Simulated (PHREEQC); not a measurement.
PHREEQC input (ion-association model, wateq4f.dat):

```
SOLUTION_SPECIES
  PO4-3 + 3H+ = H3PO4  # constants of phreeqc.dat
    -log_k 21.721
    -delta_h -10.1 kJ
SOLUTION 1
  temp 23
  units mol/kgw
  pH 7 charge
  F 0.220252
  Si 4.2e-05
  N(-3) 8.4e-05
  P 0.042
  S(6) 0.0065
END
```

Output:

```
Initial solution 1.

-----------------------------Solution composition------------------------------

	Elements           Molality       Moles

	F                 2.203e-01   2.203e-01
	N(-3)             8.400e-05   8.400e-05
	P                 4.200e-02   4.200e-02
	S(6)              6.500e-03   6.500e-03
	Si                4.200e-05   4.200e-05

----------------------------Description of solution----------------------------

                                       pH  =   1.633      Charge balance
                                       pe  =   4.000
                        Activity of water  =   0.996
                 Ionic strength (mol/kgw)  =   2.951e-02
                       Mass of water (kg)  =   1.000e+00
                 Total alkalinity (eq/kg)  =  -2.752e-01
                       Temperature (°C)  =  23.00
                  Electrical balance (eq)  =  -2.701e-13
 Percent error, 100*(Cat-|An|)/(Cat+|An|)  =  -0.00
                               Iterations  =  19
                                  Total H  = 1.113718e+02
                                  Total O  = 5.570022e+01

----------------------------Distribution of species----------------------------

                                               Log       Log       Log    mole V
   Species          Molality    Activity  Molality  Activity     Gamma  cm³/mol

   H+              2.663e-02   2.330e-02    -1.575    -1.633    -0.058      0.00
   OH-             4.342e-13   3.671e-13   -12.362   -12.435    -0.073     (0)
   H2O             5.551e+01   9.958e-01     1.744    -0.002     0.000     18.06
F             2.203e-01
   HF              1.243e-01   1.252e-01    -0.905    -0.902     0.003     (0)
   H2F2            4.357e-02   4.387e-02    -1.361    -1.358     0.003     (0)
   F-              4.391e-03   3.712e-03    -2.357    -2.430    -0.073     (0)
   HF2-            2.075e-03   1.755e-03    -2.683    -2.756    -0.073     (0)
   SiF6-2          4.200e-05   2.243e-05    -4.377    -4.649    -0.272     (0)
H(0)          7.792e-15
   H2              3.896e-15   3.923e-15   -14.409   -14.406     0.003     (0)
N(-3)         8.400e-05
   NH4+            8.245e-05   7.017e-05    -4.084    -4.154    -0.070     (0)
   NH4SO4-         1.553e-06   1.328e-06    -5.809    -5.877    -0.068     (0)
   NH3             1.488e-12   1.488e-12   -11.827   -11.827     0.000     (0)
O(0)          0.000e+00
   O2              0.000e+00   0.000e+00   -64.224   -64.221     0.003     (0)
P             4.200e-02
   H3PO4           3.110e-02   3.131e-02    -1.507    -1.504     0.003     (0)
   H2PO4-          1.090e-02   9.346e-03    -1.962    -2.029    -0.067     (0)
   HPO4-2          4.611e-08   2.462e-08    -7.336    -7.609    -0.272     (0)
   PO4-3           1.877e-18   4.575e-19   -17.727   -18.340    -0.613     (0)
S(6)          6.500e-03
   HSO4-           3.741e-03   3.186e-03    -2.427    -2.497    -0.070     (0)
   SO4-2           2.758e-03   1.469e-03    -2.559    -2.833    -0.274     (0)
   NH4SO4-         1.553e-06   1.328e-06    -5.809    -5.877    -0.068     (0)
Si            4.200e-05
   SiF6-2          4.200e-05   2.243e-05    -4.377    -4.649    -0.272     (0)
   H4SiO4          1.558e-14   1.568e-14   -13.808   -13.805     0.003     (0)
   H3SiO4-         1.090e-22   9.247e-23   -21.963   -22.034    -0.071     (0)
   H2SiO4-2        4.383e-34   2.366e-34   -33.358   -33.626    -0.268     (0)

------------------------------Saturation indices-------------------------------

  Phase               SI** log IAP   log K(296 K,   1 atm)

  Chalcedony      -10.23    -13.80   -3.57  SiO2
  Cristobalite    -10.19    -13.80   -3.61  SiO2
  H2(g)           -11.27    -14.41   -3.14  H2
  H2O(g)           -1.56     -0.00    1.56  H2O
  NH3(g)          -13.64    -11.83    1.81  NH3
  O2(g)           -61.34    -64.22   -2.88  O2
  Quartz           -9.79    -13.80   -4.01  SiO2
  Silicagel       -10.76    -13.80   -3.04  SiO2
  SiO2(a)         -11.07    -13.80   -2.73  SiO2

**For a gas, SI = log10(fugacity). Fugacity = pressure * phi / 1 atm.
  For ideal gases, phi = 1.
```

Precipitation was switched off in this run. wateq4f.dat counts part of the HF as a dimer, H2F2, which phreeqc.dat doesn't know; its constant is uncertain. H3PO4, which wateq4f.dat lacks, is added to it with the constant of phreeqc.dat. SiF6-2 is the database's only silicon fluoride. Rows of some solids may be left out of the saturation table. The pe isn't typed and stays at its default of 4, so the indices of metals, sulfur and redox gases mean little.
